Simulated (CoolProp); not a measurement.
A single-stage vapour-compression cycle with the fluid: evaporating at 281.15 K (dew point), condensing at 348.15 K (bubble point), superheat 5 K, subcooling 0 K, compressor efficiency 0.75, no pressure losses. The same conditions are run with several fluids, on thermodynamics alone (safety and materials aside).

Model: reference Helmholtz-energy equation of state of each fluid (R1234ze(Z): Akasaka 2019; R11: Jacobsen 1992; R1234ze(E): Thol 2016; R22: Kamei 1995; R245ca: Zhou 2016; n-perfluorohexane: Gao 2022), in CoolProp.

| fluid | cooling COP | pressure ratio | discharge temperature (K) | refrigerating effect (kJ/kg) | volumetric capacity (kJ/m³) |
|---|---|---|---|---|---|
| R1234ze(Z) | 2.26 | 8.04 | 365.7 | 131 | 622 |
| R11 | 2.48 | 8.26 | 380.0 | 129 | 429 |
| R1234ze(E) | 1.84 | 6.25 | 358.9 | 85.4 | 1280 |
| R22 | 1.93 | 5.18 | 393.4 | 110 | 2910 |
| R245ca | 2.21 | 10.1 | 354.0 | 124 | 352 |
| n-perfluorohexane | 1.34 | 13.6 | 348.2 | 29.4 | 55.8 |

The compression ends wet for: n-perfluorohexane.
